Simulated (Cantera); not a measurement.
Charge: 1 mol Ti, 0.52 mol CH₄, 1.1 mol N₂, held at 3200 Pa.

Cantera equilibrium calculation (NASA polynomials, part measured and part estimated; ideal gas, pure solids and liquids). Candidate condensed phases: C, C₆H₆, C₇H₈, C₈H₁₈, Ti, TiC, TiN; 93 gas species. TiN: taken at fixed stoichiometry. Equilibrium is a limit: real reactors are often held back by kinetics, nucleation or transport.

Question: At 1200 K, list the 4 most abundant gas species with their mole fractions, and the condensed phases.

Answer: H₂ 0.634, N₂ 0.366, CH₄ 0.000203, HCN 3.59e-5. Condensed: C(graphite) + TiN(s).
